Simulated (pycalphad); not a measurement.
Phase fractions of Al-5.834Si-4.001C (wt.%)

All values are pycalphad results on the COST 507 light-alloy database (1999) (1 atm), not direct measurements. The database dates from 1999; later assessments differ in places, in temperatures and in the compounds included. Phase fractions are per mole of atoms.

```csv
T (°C),LIQUID,AL4C3,AL8SIC7,FCC_A1,AL4SIC4,DIAMOND_A4
1577,0.809,0.191,-,-,-,-
1502,0.804,0.196,-,-,-,-
1427,0.802,0.198,-,-,-,-
1352,0.801,0.199,-,-,-,-
1277,0.800,0.200,-,-,-,-
1202,0.800,0.200,-,-,-,-
1127,0.800,0.200,-,-,-,-
1052,0.802,0.073,0.125,-,-,-
977,0.804,-,0.196,-,-,-
902,0.804,-,0.196,-,-,-
827,0.804,-,0.196,-,-,-
752,0.804,-,0.196,-,-,-
677,0.804,-,0.196,-,-,-
602,0.306,-,-,0.501,0.193,-
527,-,-,-,0.783,0.193,0.024
452,-,-,-,0.779,0.193,0.028
377,-,-,0.196,0.764,-,0.040
302,-,-,0.196,0.763,-,0.041
227,-,-,0.196,0.763,-,0.041
```

Database names, with the compositions (at.%) that they take in these runs: AL4C3: Al 57 C 43; AL8SIC7: Al 50 C 44 Si 6; AL4SIC4: Al 44 C 44 Si 11. FCC_A1 is fcc; DIAMOND_A4 is diamond (Si).
